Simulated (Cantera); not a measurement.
**Stirred combustor or abatement burner**

A perfectly stirred reactor is fed with C₂H₆ : O₂ : N₂ = 1 : 3.18 : 23.5 (molar parts), at 11.0 bar; it is adiabatic with a 350 K inlet, and is followed from long to short residence time, starting on the burning branch (τ in s: 0.3, 0.089, 0.026, 0.0077, 0.0023, 0.00066, 0.00019, 5.7e-05, 1.7e-05).

Detailed kinetics in Cantera: GRI-Mech 3.0 (53 species, 325 reactions).

```csv
τ (s),T (K),x C₂H₆,x O₂,x C₂H₂,x CO,x NO
0.30,1631,5.34e-6,0.000392,0.000412,0.0125,1.12e-6
0.089,1627,1.03e-5,0.000655,0.000496,0.0129,1.76e-6
0.026,1620,1.99e-5,0.00115,0.000545,0.0135,2.68e-6
0.0077,1604,4.22e-5,0.00222,0.000545,0.0150,3.24e-6
0.0023,1564,0.000113,0.00519,0.000461,0.0190,1.94e-6
0.00066,350,0.0361,0.115,<1e-12,<1e-12,<1e-12
0.00019,350,0.0361,0.115,<1e-12,<1e-12,<1e-12
5.7e-5,350,0.0361,0.115,<1e-12,<1e-12,<1e-12
1.7e-5,350,0.0361,0.115,<1e-12,<1e-12,<1e-12
```
x: mole fraction; the columns are a selection and need not sum to one.
